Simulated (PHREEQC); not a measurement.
Part of a PHREEQC output (ion-association model, phreeqc.dat) (species under 1e-09 mol/kgw left out):

```
Initial solution 1.

-----------------------------Solution composition------------------------------

	Elements           Molality       Moles

	F                 1.320e-02   1.320e-02
	N(-3)             4.400e-03   4.400e-03
	Si                2.200e-03   2.200e-03

----------------------------Description of solution----------------------------

                                       pH  =   3.221      Charge balance
                                       pe  =   4.000
    Specific Conductance (µS/cm,  25°C)  = 607
                        Density (g/cm³)  =   0.99728
                               Volume (L)  =   1.00316
                        Activity of water  =   1.000
                 Ionic strength (mol/kgw)  =   6.745e-03
                       Mass of water (kg)  =   1.000e+00
                 Total alkalinity (eq/kg)  =  -8.800e-03
                       Temperature (°C)  =  25.00
                  Electrical balance (eq)  =   9.794e-14
 Percent error, 100*(Cat-|An|)/(Cat+|An|)  =   0.00
                               Iterations  =  11
                                  Total H  = 1.110341e+02
                                  Total O  = 5.550824e+01

----------------------------Distribution of species----------------------------

                                               Log       Log       Log    mole V
   Species          Molality    Activity  Molality  Activity     Gamma  cm³/mol

   H+              6.502e-04   6.016e-04    -3.187    -3.221    -0.034      0.00
   H2O             5.551e+01   9.998e-01     1.744    -0.000     0.000     18.07
F             1.320e-02
   SiF6-2          1.694e-03   1.206e-03    -2.771    -2.919    -0.148     42.76
   F-              1.653e-03   1.513e-03    -2.782    -2.820    -0.038     -1.27
   HF              1.363e-03   1.365e-03    -2.865    -2.865     0.001     12.50
   HF2-            8.646e-06   7.927e-06    -5.063    -5.101    -0.038     22.11
N(-3)         4.400e-03
   NH4+            4.400e-03   4.020e-03    -2.357    -2.396    -0.039     18.01
   NH3             3.802e-09   3.808e-09    -8.420    -8.419     0.001     24.42
Si            2.200e-03
   SiF6-2          1.694e-03   1.206e-03    -2.771    -2.919    -0.148     42.76
   H4SiO4          5.055e-04   5.063e-04    -3.296    -3.296     0.001     52.08

------------------------------Saturation indices-------------------------------

  Phase               SI** log IAP   log K(298 K,   1 atm)

  Chalcedony        0.26     -3.30   -3.55  SiO2
  H2(g)           -14.49    -17.59   -3.10  H2
  H2O(g)           -1.50     -0.00    1.50  H2O
  NH3(g)          -10.22     -8.42    1.80  NH3
  O2(g)           -54.31    -57.20   -2.89  O2
  Quartz            0.68     -3.30   -3.98  SiO2
  SiO2(a)          -0.58     -3.30   -2.71  SiO2

**For a gas, SI = log10(fugacity). Fugacity = pressure * phi / 1 atm.
  For ideal gases, phi = 1.
```

What share of the F does its main species hold, and what mean charge does dissolved F carry?

SiF6-2 holds 77 % of the F; over all its species the charge per F is -0.38.

Precipitation was switched off in this run. Examples of supersaturated solids here: Quartz (slow to form), Chalcedony (slow to form). Others may be too. Complexes and solids missing from the database can't appear. SiF6-2 is the database's only silicon fluoride. Rows of some solids may be left out of the saturation table. The pe isn't typed and stays at its default of 4, so the indices of metals, sulfur and redox gases mean little. The printed conductance leaves out ions that have no diffusion coefficient in the database.
